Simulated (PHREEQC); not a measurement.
PHREEQC input (Pitzer model, pitzer.dat):

```
SOLUTION 1
  temp 25
  units mol/kgw
  pH 7 charge
  Cl 1.7
  Li 1.7
  S(6) 1
  Mg 1
END
```

Output (species under 1e-12 mol/kgw left out):

```
Initial solution 1.

-----------------------------Solution composition------------------------------

	Elements           Molality       Moles

	Cl                1.700e+00   1.700e+00
	Li                1.700e+00   1.700e+00
	Mg                1.000e+00   1.000e+00
	S(6)              1.000e+00   1.000e+00

----------------------------Description of solution----------------------------

                                       pH  =   6.203      Charge balance
                                       pe  =   4.000
    Specific Conductance (µS/cm,  25°C)  = 96121
                        Density (g/cm³)  =   1.14060
                               Volume (L)  =   1.04545
                        Activity of water  =   0.898
                 Ionic strength (mol/kgw)  =   5.700e+00
                       Mass of water (kg)  =   1.000e+00
                 Total alkalinity (eq/kg)  =   1.239e-14
                       Temperature (°C)  =  25.00
                  Electrical balance (eq)  =  -7.412e-10
 Percent error, 100*(Cat-|An|)/(Cat+|An|)  =  -0.00
                               Iterations  =  12
                         Gamma iterations  =   5
                      Osmotic coefficient  =   1.11051
                         Density of water  =   0.99704
                                  Total H  = 1.110124e+02
                                  Total O  = 5.950622e+01

----------------------------Distribution of species----------------------------

                                                    MacInnes  MacInnes
                                MacInnes       Log       Log       Log    mole V
   Species          Molality    Activity  Molality  Activity     Gamma  cm³/mol

   H+              3.728e-07   6.265e-07    -6.429    -6.203     0.225      0.00
   OH-             1.404e-07   1.450e-08    -6.853    -7.839    -0.986      4.33
   H2O             5.551e+01   8.976e-01     1.744    -0.047     0.000     18.07
Cl            1.700e+00
   Cl-             1.700e+00   1.030e+00     0.230     0.013    -0.217     20.05
Li            1.700e+00
   Li+             1.700e+00   2.987e+00     0.230     0.475     0.245      0.16
Mg            1.000e+00
   Mg+2            1.000e+00   6.216e-01    -0.000    -0.206    -0.206    -17.90
   MgOH+           1.963e-06   1.383e-06    -5.707    -5.859    -0.152     (0)
S(6)          1.000e+00
   SO4-2           1.000e+00   1.077e-02    -0.000    -1.968    -1.968     26.03
   HSO4-           1.730e-06   6.430e-07    -5.762    -6.192    -0.430     42.01

------------------------------Saturation indices-------------------------------

  Phase               SI** log IAP   log K(298 K,   1 atm)

  Bischofite       -5.05     -0.46    4.59  MgCl2:6H2O
  Brucite          -5.00    -15.88  -10.88  Mg(OH)2
  Epsomite         -0.65     -2.50   -1.85  MgSO4:7H2O
  H2O(g)           -1.55     -0.05    1.50  H2O
  Hexahydrite      -0.89     -2.46   -1.57  MgSO4:6H2O
  Kieserite        -1.95     -2.22   -0.27  MgSO4:H2O
  Leonhardite      -1.47     -2.36   -0.89  MgSO4:4H2O
  MgCl2_2H2O      -14.83     -0.27   14.56  MgCl2:2H2O
  MgCl2_4H2O       -7.35     -0.37    6.98  MgCl2:4H2O
  Pentahydrite     -1.12     -2.41   -1.28  MgSO4:5H2O

**For a gas, SI = log10(fugacity). Fugacity = pressure * phi / 1 atm.
  For ideal gases, phi = 1.
```

Precipitation was switched off in this run. Rows of some solids may be left out of the saturation table. The pe isn't typed and stays at its default of 4, so the indices of metals, sulfur and redox gases mean little.
